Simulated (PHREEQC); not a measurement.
1.5 mol of Pyrite (FeS2) reacts with 1 kg of water holding 0.0014 mol/kgw MgCl2 and 0.00025 mol/kgw NaHCO3 at 25 °C by the database's rate law, with log area -0.3 (m² per mol), exponents 0.67, 0.5 (O2) and -0.11 (H+). O2 is buffered at 0.21 atm. No CO2 enters from the air. Only these solids could form: Goethite, Halite.

All values are PHREEQC results (ion-association model, phreeqc.dat), not measurements.

```tsv
time (s)	pH	dissolved Fe (mol/kgw)	dissolved S (mol/kgw)	Goethite (mol)
2000	7.83	3.27e-14	2.35e-6	1.17e-6
3170	7.72	3.33e-14	3.67e-6	1.83e-6
5020	7.58	3.46e-14	5.68e-6	2.84e-6
7960	7.41	3.71e-14	8.77e-6	4.39e-6
20000	7.02	4.97e-14	2.05e-5	1.02e-5
31700	6.80	6.45e-14	3.11e-5	1.55e-5
50200	6.54	9.39e-14	4.69e-5	2.34e-5
79600	6.21	1.68e-13	7.01e-5	3.51e-5
126000	5.67	5.24e-13	0.000103	5.16e-5
200000	4.41	1.04e-11	0.000145	7.23e-5
502000	3.57	1.32e-10	0.000271	0.000136
796000	3.33	3.48e-10	0.000382	0.000191
1260000	3.12	9.47e-10	0.000547	0.000273
2000000	2.92	2.84e-9	0.000797	0.000398
```

Goethite from the start (pH 7.83).
